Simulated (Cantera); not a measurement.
Input: 1 mol SiO2, 6.4 mol Cl2, a varied amount of HF, held at 36.0 Pa.

Equilibrium computed with Cantera from the NASA thermochemical tables; the gas is ideal and each condensed phase is pure. Candidate condensed phases: H2O, Si, SiO2; 52 gas species. The tables' values for SiCl3, SiF2, SiF3 are old estimates. The tables hold silica as quartz up to 1696 K and as liquid above; real silica turns to tridymite and cristobalite and melts near 1996 K. Kinetics and transport are ignored.

Stable condensed phases, one row left out:

```
T in K \ n(HF) in mol
         2.9 3.9 5.2   7 9.4  13  17  23
   1648    A   A   A   A   A   B   B   B
   1548    A   A   A   B   B   B   B   B
   1448    A   A   A   B   B   B   B   B
   1248    A   A   B   B   B   B   B   B
   1148    A   A   B   B   B   B   B   B
   1048    A   A   B   B   B   B   B   B
    948    A   A   B   B   B   B   B   B
    848    A   A   B   B   B   B   B   B
    748    A   A   B   B   B   B   B   B
    648    A   A   B   B   B   B   B   B
```

A: SiO2; B: gas only.

Question: Give the row for 1348 K.

Answer: 2.9: SiO2; 3.9: SiO2; 5.2: gas only; 7: gas only; 9.4: gas only; 13: gas only; 17: gas only; 23: gas only.
